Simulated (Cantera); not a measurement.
Mixture: C₂H₄ : O₂ : N₂ = 1 : 5.66 : 21.3 (molar parts), equivalence ratio 0.53, at 39.5 atm, adiabatic and at constant volume. Ignition delay is the time to a rise of 400 K.

Cantera simulation using GRI-Mech 3.0 (53 species, 325 reactions); the numbers are that mechanism's predictions, not measurements. GRI-Mech 3.0 was tuned for natural gas; its chemistry of ethylene as a main component is partial and can be far from experiment. The pressure lies above the range GRI-Mech 3.0 was tuned for (to about 10 atm).

Q: Predict: delay at 1000 K; delay at 1075 K; delay at 1150 K; delay at 1225 K; delay at 1300 K; delay at 1375 K; apparent activation energy between 1225 and 1375 K.

A: 
```
Item                                                    Result
--------------------------------------------------  ----------
delay at 1000 K                                        9.45 ms
delay at 1075 K                                        7.05 ms
delay at 1150 K                                        2.48 ms
delay at 1225 K                                       0.668 ms
delay at 1300 K                                       0.167 ms
delay at 1375 K                                        44.7 µs
apparent activation energy between 1225 and 1375 K  250 kJ/mol
```
